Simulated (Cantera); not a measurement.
Standard-state values (1 bar) from the NASA 1993 polynomials, evaluated with Cantera. Values are per mole of reaction as written; species without (g) are pure solids or liquids, kept so even where they would boil at 1 bar. VN, VO: taken at fixed stoichiometry.

Q: Between 300 and 1948 K, where is each reaction favourable under standard conditions?
- V2O4 + 2 VN → 4 VO + 2 N(g)

A: 
- V2O4 + 2 VN → 4 VO + 2 N(g): ΔG° is 994 kJ at 300 K and 542 kJ at 1948 K; it stays positive (K < 1). ΔH° is 988 kJ and ΔS° 229 J/K at 1948 K.
